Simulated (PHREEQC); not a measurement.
Part of a PHREEQC output (ion-association model, wateq4f.dat) (species under 1e-09 mol/kgw left out):

```
Initial solution 1.

-----------------------------Solution composition------------------------------

	Elements           Molality       Moles

	B                 5.800e-05   5.800e-05
	Cl                6.600e-04   6.600e-04
	F                 6.624e-01   6.624e-01
	N(-3)             2.200e-01   2.200e-01
	Si                1.100e-01   1.100e-01

----------------------------Description of solution----------------------------

                                       pH  =   3.041      Charge balance
                                       pe  =   4.000
                        Activity of water  =   0.994
                 Ionic strength (mol/kgw)  =   3.291e-01
                       Mass of water (kg)  =   1.000e+00
                 Total alkalinity (eq/kg)  =  -4.431e-01
                       Temperature (°C)  =  76.00
                  Electrical balance (eq)  =   3.925e-13
 Percent error, 100*(Cat-|An|)/(Cat+|An|)  =   0.00
                               Iterations  =  10
                                  Total H  = 1.119121e+02
                                  Total O  = 5.551460e+01

----------------------------Distribution of species----------------------------

                                               Log       Log       Log    mole V
   Species          Molality    Activity  Molality  Activity     Gamma  cm³/mol

   H+              1.196e-03   9.106e-04    -2.922    -3.041    -0.118      0.00
   H2O             5.551e+01   9.941e-01     1.744    -0.003     0.000     18.49
B             5.800e-05
   BF4-            4.576e-05   2.766e-05    -4.339    -4.558    -0.219     (0)
   BF3OH-          4.549e-06   2.749e-06    -5.342    -5.561    -0.219     (0)
   H3BO3           4.155e-06   4.482e-06    -5.381    -5.349     0.033     (0)
   BF2(OH)2-       3.519e-06   2.127e-06    -5.454    -5.672    -0.219     (0)
   BF(OH)3-        1.330e-08   8.037e-09    -7.876    -8.095    -0.219     (0)
Cl            6.600e-04
   Cl-             6.600e-04   4.275e-04    -3.180    -3.369    -0.189     (0)
F             6.624e-01
   SiF6-2          1.079e-01   2.362e-02    -0.967    -1.627    -0.660     (0)
   HF              9.834e-03   1.061e-02    -2.007    -1.974     0.033     (0)
   F-              4.457e-03   2.855e-03    -2.351    -2.544    -0.193     (0)
   HF2-            2.047e-04   1.311e-04    -3.689    -3.882    -0.193     (0)
   BF4-            4.576e-05   2.766e-05    -4.339    -4.558    -0.219     (0)
   H2F2            3.672e-05   3.961e-05    -4.435    -4.402     0.033     (0)
   BF3OH-          4.549e-06   2.749e-06    -5.342    -5.561    -0.219     (0)
   BF2(OH)2-       3.519e-06   2.127e-06    -5.454    -5.672    -0.219     (0)
   BF(OH)3-        1.330e-08   8.037e-09    -7.876    -8.095    -0.219     (0)
N(-3)         2.200e-01
   NH4+            2.200e-01   1.556e-01    -0.658    -0.808    -0.150     (0)
   NH3             2.067e-06   2.067e-06    -5.685    -5.685     0.000     (0)
Si            1.100e-01
   SiF6-2          1.079e-01   2.362e-02    -0.967    -1.627    -0.660     (0)
   H4SiO4          2.091e-03   2.255e-03    -2.680    -2.647     0.033     (0)
   H3SiO4-         2.056e-09   1.349e-09    -8.687    -8.870    -0.183     (0)

------------------------------Saturation indices-------------------------------

  Phase               SI** log IAP   log K(349 K,   1 atm)

  Chalcedony        0.40     -2.64   -3.05  SiO2
  Cristobalite      0.36     -2.64   -3.00  SiO2
  H2(g)           -14.08    -17.42   -3.34  H2
  H2O(g)           -0.39     -0.00    0.38  H2O
  NH3(g)           -6.58     -5.68    0.90  NH3
  O2(g)           -40.39    -43.49   -3.10  O2
  Quartz            0.70     -2.64   -3.34  SiO2
  Silicagel        -0.10     -2.64   -2.54  SiO2
  SiO2(a)          -0.29     -2.64   -2.35  SiO2

**For a gas, SI = log10(fugacity). Fugacity = pressure * phi / 1 atm.
  For ideal gases, phi = 1.
```

**Question.** What share of the B does its main species hold, and what mean charge does dissolved B carry?

**Answer.** BF4- holds 79 % of the B; over all its species the charge per B is -0.93.

This is a speciation only: nothing precipitates in the calculation. The solution is supersaturated, for example in Quartz (slow to form), Chalcedony (slow to form), so a real one may precipitate; this is no full list. Constants without temperature data keep their 25 °C values here. SiF6-2 is the database's only silicon fluoride. Real BF4- forms and hydrolyses slowly; the run takes it at equilibrium. Rows of some solids may be left out of the saturation table. The pe isn't typed and stays at its default of 4, so the indices of metals, sulfur and redox gases mean little. Solids whose constants lack an enthalpy keep their 25 °C log K in the table.
